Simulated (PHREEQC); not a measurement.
PHREEQC input (ion-association model, wateq4f.dat):

```
SOLUTION 1
  temp 45
  units mmol/kgw
  pH 7 charge
  S(-2) 19
  Na 20.6
END
```

Output (species under 1e-12 mol/kgw left out):

```
Initial solution 1.

-----------------------------Solution composition------------------------------

	Elements           Molality       Moles

	Na                2.060e-02   2.060e-02
	S(-2)             1.900e-02   1.900e-02

----------------------------Description of solution----------------------------

                                       pH  =  10.441      Charge balance
                                       pe  =   4.000
                        Activity of water  =   0.999
                 Ionic strength (mol/kgw)  =   2.094e-02
                       Mass of water (kg)  =   1.000e+00
                 Total alkalinity (eq/kg)  =   2.060e-02
                       Temperature (°C)  =  45.00
                  Electrical balance (eq)  =  -6.570e-17
 Percent error, 100*(Cat-|An|)/(Cat+|An|)  =  -0.00
                               Iterations  =   9
                                  Total H  = 1.110324e+02
                                  Total O  = 5.550748e+01

----------------------------Distribution of species----------------------------

                                               Log       Log       Log    mole V
   Species          Molality    Activity  Molality  Activity     Gamma  cm³/mol

   OH-             1.262e-03   1.085e-03    -2.899    -2.965    -0.066     (0)
   H+              4.093e-11   3.619e-11   -10.388   -10.441    -0.053      0.00
   H2O             5.551e+01   9.993e-01     1.744    -0.000     0.000     18.19
Na            2.060e-02
   Na+             2.060e-02   1.783e-02    -1.686    -1.749    -0.063     (0)
S(-2)         1.900e-02
   HS-             1.866e-02   1.604e-02    -1.729    -1.795    -0.066     (0)
   S-2             3.414e-04   1.933e-04    -3.467    -3.714    -0.247     (0)
   H2S             3.085e-06   3.100e-06    -5.511    -5.509     0.002     (0)

------------------------------Saturation indices-------------------------------

  Phase               SI** log IAP   log K(318 K,   1 atm)

  H2(g)           -28.88    -32.11   -3.23  H2
  H2O(g)           -1.03     -0.00    1.03  H2O
  H2S(g)           -4.30     -5.51   -1.21  H2S
  O2(g)           -19.10    -22.10   -3.01  O2
  Sulfur           18.95      4.29  -14.66  S

**For a gas, SI = log10(fugacity). Fugacity = pressure * phi / 1 atm.
  For ideal gases, phi = 1.
```

This is a speciation only: nothing precipitates in the calculation. Away from 25 °C the constants follow the database's enthalpies or fits; those with neither stay at their 25 °C values. The polysulfide entries of wateq4f.dat were taken out for this run. Rows of some solids may be left out of the saturation table. The pe isn't typed and stays at its default of 4, so the indices of metals, sulfur and redox gases mean little. Solids whose constants lack an enthalpy keep their 25 °C log K in the table.
